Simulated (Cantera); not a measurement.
Feed: 1 mol CHF3, 0.093 mol F2, at 3425 K and 3.80 mbar.

Method: chemical equilibrium by Gibbs-energy minimisation in Cantera with the NASA 1993 tables (ideal gas, pure condensed phases). Candidate condensed phases: C, C6H6, C7H8, C8H18; 95 gas species. Equilibrium is a limit: real reactors are often held back by kinetics, nucleation or transport.

Base state: F 0.609, H 0.130, HF 0.101, C 0.0858, CF 0.0283, C3 0.0279, C2 0.0165, H2 0.000262 (mole fractions); condensed: gas only.

Question: What changes in the equilibrium state with this change: F2 from 0.093 to 1.3 mol?

Answer: 
```
species   before    after
-------  -------  -------
F          0.609    0.737
H          0.130   0.0770
HF         0.101   0.0719
C3        0.0279   0.0125
C2        0.0165  0.00963
C         0.0858   0.0656
CF        0.0283   0.0262
C5       5.52e-5  1.45e-5
C4       5.16e-5  1.77e-5
```
